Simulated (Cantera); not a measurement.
An isothermal, constant-pressure homogeneous reactor starts with 2.65 % C2H4, 2.56 % O2, 94.8 % N2, at 1325 K and 600 Torr.

Computed with Cantera and GRI-Mech 3.0 (53 species, 325 reactions). GRI-Mech 3.0 was tuned for natural gas; its chemistry of ethylene as a main component is partial and can be far from experiment. The temperature is held fixed by assumption; the heat of reaction is taken as removed at once.

### Question
Predict: x(C2H4) at 40.0 s; x(C2H6) at 40.0 s; x(CH4) at 40.0 s; x(CH2O) at 40.0 s.

### Answer
```
Item                                                 Result
-----------------  ----------------------------------------
x(C2H4) at 40.0 s  0.000314 (gas-phase equilibrium 1.21e-6)
x(C2H6) at 40.0 s   4.52e-7 (gas-phase equilibrium 1.86e-9)
x(CH4) at 40.0 s   0.00307 (gas-phase equilibrium 0.000243)
x(CH2O) at 40.0 s  5.23e-9 (gas-phase equilibrium 8.89e-10)
```
